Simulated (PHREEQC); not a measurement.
PHREEQC input (ion-association model, wateq4f.dat):

```
SOLUTION 1
  temp 90
  units mmol/kgw
  pH 7 charge
  S(6) 32
  Zn 32
  Cl 0.28
  Ni 0.14
END
```

Output (species under 1e-08 mol/kgw left out):

```
Initial solution 1.

-----------------------------Solution composition------------------------------

	Elements           Molality       Moles

	Cl                2.800e-04   2.800e-04
	Ni                1.400e-04   1.400e-04
	S(6)              3.200e-02   3.200e-02
	Zn                3.200e-02   3.200e-02

----------------------------Description of solution----------------------------

                                       pH  =   4.991      Charge balance
                                       pe  =   4.000
                        Activity of water  =   0.999
                 Ionic strength (mol/kgw)  =   6.786e-02
                       Mass of water (kg)  =   1.000e+00
                 Total alkalinity (eq/kg)  =  -1.559e-14
                       Temperature (°C)  =  90.00
                  Electrical balance (eq)  =   2.584e-11
 Percent error, 100*(Cat-|An|)/(Cat+|An|)  =   0.00
                               Iterations  =  13
                                  Total H  = 1.110125e+02
                                  Total O  = 5.563427e+01

----------------------------Distribution of species----------------------------

                                               Log       Log       Log    mole V
   Species          Molality    Activity  Molality  Activity     Gamma  cm³/mol

   H+              1.240e-05   1.020e-05    -4.907    -4.991    -0.085      0.00
   OH-             4.755e-08   3.637e-08    -7.323    -7.439    -0.116     (0)
   H2O             5.551e+01   9.992e-01     1.744    -0.000     0.000     18.66
Cl            2.800e-04
   Cl-             2.353e-04   1.804e-04    -3.628    -3.744    -0.115     (0)
   ZnCl+           4.467e-05   3.447e-05    -4.350    -4.463    -0.113     (0)
   NiCl+           1.805e-08   1.404e-08    -7.744    -7.853    -0.109     (0)
Ni            1.400e-04
   Ni+2            8.456e-05   3.098e-05    -4.073    -4.509    -0.436     (0)
   NiSO4           5.537e-05   5.624e-05    -4.257    -4.250     0.007     (0)
   Ni(SO4)2-2      3.064e-08   1.123e-08    -7.514    -7.950    -0.436     (0)
   NiOH+           2.294e-08   1.785e-08    -7.639    -7.748    -0.109     (0)
   NiCl+           1.805e-08   1.404e-08    -7.744    -7.853    -0.109     (0)
S(6)          3.200e-02
   SO4-2           1.566e-02   5.883e-03    -1.805    -2.230    -0.425     (0)
   ZnSO4           1.381e-02   1.403e-02    -1.860    -1.853     0.007     (0)
   Zn(SO4)2-2      1.214e-03   4.449e-04    -2.916    -3.352    -0.436     (0)
   NiSO4           5.537e-05   5.624e-05    -4.257    -4.250     0.007     (0)
   HSO4-           4.105e-05   3.194e-05    -4.387    -4.496    -0.109     (0)
   Ni(SO4)2-2      3.064e-08   1.123e-08    -7.514    -7.950    -0.436     (0)
Zn            3.200e-02
   Zn+2            1.687e-02   6.747e-03    -1.773    -2.171    -0.398     (0)
   ZnSO4           1.381e-02   1.403e-02    -1.860    -1.853     0.007     (0)
   Zn(SO4)2-2      1.214e-03   4.449e-04    -2.916    -3.352    -0.436     (0)
   ZnOH+           5.337e-05   4.152e-05    -4.273    -4.382    -0.109     (0)
   ZnCl+           4.467e-05   3.447e-05    -4.350    -4.463    -0.113     (0)

------------------------------Saturation indices-------------------------------

  Phase               SI** log IAP   log K(363 K,   1 atm)

  Bianchite        -2.62     -4.40   -1.79  ZnSO4:6H2O
  Bunsenite        -3.84      5.47    9.31  NiO
  Goslarite        -2.88     -4.40   -1.53  ZnSO4:7H2O
  H2(g)           -17.98    -21.36   -3.38  H2
  H2O(g)           -0.13     -0.00    0.13  H2O
  Morenosite       -4.77     -6.74   -1.97  NiSO4:7H2O
  Ni(OH)2          -9.32      5.47   14.79  Ni(OH)2
  Ni4(OH)6SO4     -22.32      9.68   32.00  Ni4(OH)6SO4
  O2(g)           -29.32    -32.43   -3.11  O2
  Retgersite       -4.85     -6.74   -1.90  NiSO4:6H2O
  Zincite(c)       -0.46      7.81    8.27  ZnO
  Zincosite        -4.89     -4.40    0.49  ZnSO4
  Zn(OH)2-a        -4.64      7.81   12.45  Zn(OH)2
  Zn(OH)2-b        -3.94      7.81   11.75  Zn(OH)2
  Zn(OH)2-c        -4.39      7.81   12.20  Zn(OH)2
  Zn(OH)2-e        -3.69      7.81   11.50  Zn(OH)2
  Zn(OH)2-g        -3.90      7.81   11.71  Zn(OH)2
  Zn2(OH)2SO4      -4.09      3.41    7.50  Zn2(OH)2SO4
  Zn2(OH)3Cl       -8.31      6.89   15.20  Zn2(OH)3Cl
  Zn3O(SO4)2      -11.88     -0.99   10.89  ZnO:2ZnSO4
  Zn4(OH)6SO4      -9.37     19.03   28.40  Zn4(OH)6SO4
  Zn5(OH)8Cl2     -16.91     21.59   38.50  Zn5(OH)8Cl2
  ZnCl2           -14.39     -9.66    4.74  ZnCl2
  ZnMetal         -31.10    -10.17   20.93  Zn
  ZnO(a)           -3.50      7.81   11.31  ZnO
  ZnSO4:H2O        -2.44     -4.40   -1.97  ZnSO4:H2O

**For a gas, SI = log10(fugacity). Fugacity = pressure * phi / 1 atm.
  For ideal gases, phi = 1.
```

No solid was allowed to form. Away from 25 °C the constants follow the database's enthalpies or fits; those with neither stay at their 25 °C values. Rows of some solids may be left out of the saturation table. The pe isn't typed and stays at its default of 4, so the indices of metals, sulfur and redox gases mean little. Solids whose constants lack an enthalpy keep their 25 °C log K in the table.
